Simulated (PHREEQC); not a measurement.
Model water analysis in mg/L, 20 °C, pH 7.28, pe 2:

```
constituent          mg/L
------------------  -----
Na                    108
K                   0.759
Ca                   54.3
Mg                   8.53
Cl                   48.8
S(6) as SO4           194
Alkalinity as HCO3    180
Zn                   9.62
Ba                  0.248
Br                  0.138
```

Valence states are taken as typed.

Equilibrium calculation in PHREEQC: ion-association model, wateq4f.dat.

Precipitation was switched off in this run.

### Question
Estimate the ionic strength, charge-balance error.

### Answer
ionic strength 0.0111 mol/kgw; charge-balance error 0.4 %.

### Question
In which forms is Ca present?

### Answer
Ca+2 86 %, CaSO4 12 %, CaHCO3+ 1.9 % of the Ca.

Saturation is exceeded, for instance for Barite, ZnCO3:H2O; the values hold only as long as no solid forms. The database's zinc carbonate complexes are estimates, stronger than later reviews accept.
